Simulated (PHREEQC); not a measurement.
Dissolve 98 mmol/kgw NaHS and 0.06 mmol/kgw NaAsO2 at 25 °C. Closed to the air; pH follows from the charge balance.

The numbers come from PHREEQC with the ion-association model, wateq4f.dat.

```json
[
 {"quantity": "pH", "before": "9.79", "after": "9.62"},
 {"quantity": "ionic strength (mol/kgw)", "before": "0.0982", "after": "0.0981"},
 {"quantity": "H2S (mol/kgw)", "before": "0.000105", "after": "0.000153"}
]
```

Problem. Name the change that produced these shifts.
A. temperature from 25 to 85 °C
B. NaAsO2 left out
C. NaHS from 0.098 to 0.49 mol/kgw
D. diluted 2-fold with water

Solution. B, NaAsO2 left out

No solid was allowed to form.
